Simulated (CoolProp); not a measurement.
R1234yf at 278.67 K and 0.0949 MPa is throttled through a valve to 0.0536 MPa with no heat exchange. Each further row changes one setting.

Computed with CoolProp (reference Helmholtz-energy equation of state, Lemmon 2022).

| case | temperature change (K) | final density (kg/m³) |
|---|---|---|
| as stated | -0.9 | 2.69 |
| outlet pressure 0.0161 MPa | -1.8 | 0.801 |
| outlet pressure 0.0697 MPa | -0.6 | 3.51 |
